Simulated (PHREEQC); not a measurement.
PHREEQC input (ion-association model, wateq4f.dat):

```
SOLUTION 1
  temp 20
  units mol/kgw
  pH 7 charge
  Cl 0.0017
  S(6) 0.0001
  Fe(2) 0.0001
END
```

Output (species under 1e-12 mol/kgw left out):

```
Initial solution 1.

-----------------------------Solution composition------------------------------

	Elements           Molality       Moles

	Cl                1.700e-03   1.700e-03
	Fe(2)             1.000e-04   1.000e-04
	S(6)              1.000e-04   1.000e-04

----------------------------Description of solution----------------------------

                                       pH  =   2.793      Charge balance
                                       pe  =   4.000
                        Activity of water  =   1.000
                 Ionic strength (mol/kgw)  =   2.074e-03
                       Mass of water (kg)  =   1.000e+00
                 Total alkalinity (eq/kg)  =  -1.700e-03
                       Temperature (°C)  =  20.00
                  Electrical balance (eq)  =   2.259e-12
 Percent error, 100*(Cat-|An|)/(Cat+|An|)  =   0.00
                               Iterations  =   6
                                  Total H  = 1.110141e+02
                                  Total O  = 5.550662e+01

----------------------------Distribution of species----------------------------

                                               Log       Log       Log    mole V
   Species          Molality    Activity  Molality  Activity     Gamma  cm³/mol

   H+              1.689e-03   1.612e-03    -2.772    -2.793    -0.020      0.00
   OH-             4.429e-12   4.211e-12   -11.354   -11.376    -0.022     (0)
   H2O             5.551e+01   9.999e-01     1.744    -0.000     0.000     18.05
Cl            1.700e-03
   Cl-             1.700e-03   1.616e-03    -2.770    -2.791    -0.022     (0)
   FeCl+           1.907e-07   1.815e-07    -6.720    -6.741    -0.021     (0)
Fe(2)         1.000e-04
   Fe+2            9.884e-05   8.136e-05    -4.005    -4.090    -0.085     (0)
   FeSO4           9.549e-07   9.554e-07    -6.020    -6.020     0.000     (0)
   FeCl+           1.907e-07   1.815e-07    -6.720    -6.741    -0.021     (0)
   FeHSO4+         1.050e-08   9.984e-09    -7.979    -8.001    -0.022     (0)
   FeOH+           1.147e-11   1.091e-11   -10.941   -10.962    -0.021     (0)
S(6)          1.000e-04
   SO4-2           8.831e-05   7.247e-05    -4.054    -4.140    -0.086     (0)
   HSO4-           1.073e-05   1.021e-05    -4.969    -4.991    -0.022     (0)
   FeSO4           9.549e-07   9.554e-07    -6.020    -6.020     0.000     (0)
   FeHSO4+         1.050e-08   9.984e-09    -7.979    -8.001    -0.022     (0)

------------------------------Saturation indices-------------------------------

  Phase               SI** log IAP   log K(293 K,   1 atm)

  H2(g)           -13.59    -16.71   -3.13  H2
  H2O(g)           -1.64     -0.00    1.64  H2O
  Melanterite      -5.96     -8.23   -2.27  FeSO4:7H2O
  O2(g)           -57.74    -60.59   -2.85  O2

**For a gas, SI = log10(fugacity). Fugacity = pressure * phi / 1 atm.
  For ideal gases, phi = 1.
```

Precipitation was switched off in this run. Rows of some solids may be left out of the saturation table. The pe isn't typed and stays at its default of 4, so the indices of metals, sulfur and redox gases mean little.
